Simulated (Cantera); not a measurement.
Cantera with NASA thermochemical tables; ideal gases at 1 bar, condensed phases pure. Values are per mole of reaction as written; species without (g) are pure solids or liquids, kept so even where they would boil at 1 bar.

4 Cu₂O + C₂H₂(g) ⇌ H₂O₂(g) + 2 CO(g) + 8 Cu, with ΔH° = 97.3 kJ and ΔS° = 324.6 J/K at 300 K.

Question: How far is the shortcut ΔG° ≈ ΔH°(300 K) − T·ΔS°(300 K) from the full temperature-dependent value at 575, 725, 875, 1025, 1175, 1325, 1475, 1625 K?

Answer: 
```json
[
 {"T (K)": "575", "shortcut (kJ)": "-89.4", "full (kJ)": "-88.5", "difference (kJ)": "-0.9", "difference in log10 K": "0.08", "condensed phases": "Cu₂O(s), Cu(s)"},
 {"T (K)": "725", "shortcut (kJ)": "-138.1", "full (kJ)": "-135.4", "difference (kJ)": "-2.7", "difference in log10 K": "0.19", "condensed phases": "Cu₂O(s), Cu(s)"},
 {"T (K)": "875", "shortcut (kJ)": "-186.8", "full (kJ)": "-181.4", "difference (kJ)": "-5.4", "difference in log10 K": "0.32", "condensed phases": "Cu₂O(s), Cu(s)"},
 {"T (K)": "1025", "shortcut (kJ)": "-235.5", "full (kJ)": "-226.5", "difference (kJ)": "-9.0", "difference in log10 K": "0.46", "condensed phases": "Cu₂O(s), Cu(s)"},
 {"T (K)": "1175", "shortcut (kJ)": "-284.2", "full (kJ)": "-270.8", "difference (kJ)": "-13.3", "difference in log10 K": "0.59", "condensed phases": "Cu₂O(s), Cu(s)"},
 {"T (K)": "1325", "shortcut (kJ)": "-332.8", "full (kJ)": "-314.5", "difference (kJ)": "-18.3", "difference in log10 K": "0.72", "condensed phases": "Cu₂O(s), Cu(s)"},
 {"T (K)": "1475", "shortcut (kJ)": "-381.5", "full (kJ)": "-366.5", "difference (kJ)": "-15.0", "difference in log10 K": "0.53", "condensed phases": "Cu₂O(s), Cu(l)"},
 {"T (K)": "1625", "shortcut (kJ)": "-430.2", "full (kJ)": "-401.7", "difference (kJ)": "-28.5", "difference in log10 K": "0.92", "condensed phases": "Cu₂O(l), Cu(l)"}
]
```
The shortcut ignores heat capacities and the phase changes listed.
